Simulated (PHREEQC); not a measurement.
A solution holds 0.0031 mol/kgw KH2PO4, 0.0001 mol/kgw Na2SO4, 0.26 mol/kgw KCl and 0.1 mol/kgw NaHCO3, at 88 °C. Closed to the air; pH follows from the charge balance.

Equilibrium calculation in PHREEQC: ion-association model, phreeqc.dat.

This is a speciation only: nothing precipitates in the calculation.

Task: Predict the pH.

Result: pH 7.37.

Task: In which forms is C present?

Result: HCO3- 90 %, CO2 5.8 %, NaCO3- 2.5 %, NaHCO3 1.6 % of the C.

Constants without temperature data keep their 25 °C values here.
